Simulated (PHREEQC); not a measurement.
**Brine: an equilibrium model**

Dissolve 2.09 mol/kgw K2CO3, 0.024 mol/kgw NaHCO3 and 0.00011 mol/kgw H4SiO4 at 25 °C. Closed to the air; pH follows from the charge balance.

Equilibrium calculation in PHREEQC: Pitzer model, pitzer.dat.

### Question
Give the saturation index SI = log(IAP/K) of Nahcolite (NaHCO3), Kalicinite (KHCO3), before anything precipitates. Which could form?

### Answer
Nahcolite -3.69; Kalicinite -2.03. All of them are undersaturated. (pH 11.75.)

In brines, pH and single-ion activities rest on the MacInnes convention.
